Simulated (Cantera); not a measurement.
Charge: 1 mol TEOS, 5.1 mol O2.

Cantera equilibrium calculation (NASA polynomials, part measured and part estimated; ideal gas, pure solids and liquids). Candidate condensed phases: C, C6H6, C7H8, C8H18, H2O, Si, SiC, SiO2; 123 gas species. The feed counts by its element totals alone. The tables hold silica as quartz up to 1696 K and as liquid above; real silica turns to tridymite and cristobalite and melts near 1996 K. Rates play no part.

Problem. What condenses at these points (T in °C, P in Pa): (427, 1900); (577, 5100); (927, 37000); (977, 5); (377, 13)?

Solution. 
```json
[
 {"T (°C)": "427", "P in Pa": "1900", "condensed phases": "C + SiO2", "Si condensed (%)": "100.0"},
 {"T (°C)": "577", "P in Pa": "5100", "condensed phases": "SiO2", "Si condensed (%)": "100.0"},
 {"T (°C)": "927", "P in Pa": "37000", "condensed phases": "SiO2", "Si condensed (%)": "100.0"},
 {"T (°C)": "977", "P in Pa": "5", "condensed phases": "SiO2", "Si condensed (%)": "100.0"},
 {"T (°C)": "377", "P in Pa": "13", "condensed phases": "C + SiO2", "Si condensed (%)": "100.0"}
]
```
